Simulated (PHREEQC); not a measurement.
Synthetic water in mg/kgw, 25 °C, pH 6.73:

```csv
constituent,mg/kgw
Na,6740
K,1070
Ca,670
Mg,717
Cl,12800
S(6) as SO4,1910
Alkalinity as HCO3,65.1
Li,34
Sr,144
```

Valence states are taken as typed.

Computed with PHREEQC (ion-association model, phreeqc.dat).

Precipitation was switched off in this run.

Task: Order these Ca species by the share of Ca that they hold, largest first: CaHCO3+, Ca+2, CaSO4.

Result: Ca+2 (91 %), CaSO4 (8.8 %), CaHCO3+ (0.26 %)

Task: Order these Mg species by the share of Mg that they hold, largest first: Mg+2, MgSO4, MgHCO3+.

Result: Mg+2 (87 %), MgSO4 (12 %), MgHCO3+ (0.28 %)

The pH is 6.73 and the ionic strength 0.450 mol/kgw. The solution is supersaturated, for example in Celestite, so a real one may precipitate; this is no full list. Species that the database lacks are ignored.
